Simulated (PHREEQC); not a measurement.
Part of a PHREEQC output (ion-association model, wateq4f.dat) (species under 1e-09 mol/kgw left out):

```
Initial solution 1.

-----------------------------Solution composition------------------------------

	Elements           Molality       Moles

	K                 3.400e-02   3.400e-02
	P                 5.100e-02   5.100e-02

----------------------------Description of solution----------------------------

                                       pH  =   2.620      Charge balance
                                       pe  =   4.000
                        Activity of water  =   0.999
                 Ionic strength (mol/kgw)  =   3.679e-02
                       Mass of water (kg)  =   1.000e+00
                 Total alkalinity (eq/kg)  =  -1.700e-02
                       Temperature (°C)  =  50.00
                  Electrical balance (eq)  =   1.457e-14
 Percent error, 100*(Cat-|An|)/(Cat+|An|)  =   0.00
                               Iterations  =  10
                                  Total H  = 1.111314e+02
                                  Total O  = 5.571022e+01

----------------------------Distribution of species----------------------------

                                               Log       Log       Log    mole V
   Species          Molality    Activity  Molality  Activity     Gamma  cm³/mol

   H+              2.785e-03   2.397e-03    -2.555    -2.620    -0.065      0.00
   H2O             5.551e+01   9.985e-01     1.744    -0.001     0.000     18.23
K             3.400e-02
   K+              3.400e-02   2.807e-02    -1.469    -1.552    -0.083     (0)
   KHPO4-          5.933e-08   4.978e-08    -7.227    -7.303    -0.076     (0)
P             5.100e-02
   H2PO4-          3.678e-02   3.086e-02    -1.434    -1.511    -0.076     (0)
   H3PO4           1.422e-02   1.434e-02    -1.847    -1.844     0.004     (0)
   HPO4-2          1.861e-06   9.095e-07    -5.730    -6.041    -0.311     (0)
   KHPO4-          5.933e-08   4.978e-08    -7.227    -7.303    -0.076     (0)

------------------------------Saturation indices-------------------------------

  Phase               SI** log IAP   log K(323 K,   1 atm)

  H2(g)           -13.24    -16.49   -3.25  H2
  H2O(g)           -0.91     -0.00    0.91  H2O
  O2(g)           -48.93    -51.96   -3.03  O2

**For a gas, SI = log10(fugacity). Fugacity = pressure * phi / 1 atm.
  For ideal gases, phi = 1.
```

Problem. What share of the P does its main species hold, and what mean charge does dissolved P carry?

Solution. H2PO4- holds 72 % of the P; over all its species the charge per P is -0.72.

Precipitation was switched off in this run. H3PO4, which wateq4f.dat lacks, is added to it with the constant of phreeqc.dat. At this temperature some constants are extrapolated from 25 °C, and those without enthalpy data are left unchanged. Rows of some solids may be left out of the saturation table. The pe isn't typed and stays at its default of 4, so the indices of metals, sulfur and redox gases mean little. Solids whose constants lack an enthalpy keep their 25 °C log K in the table.
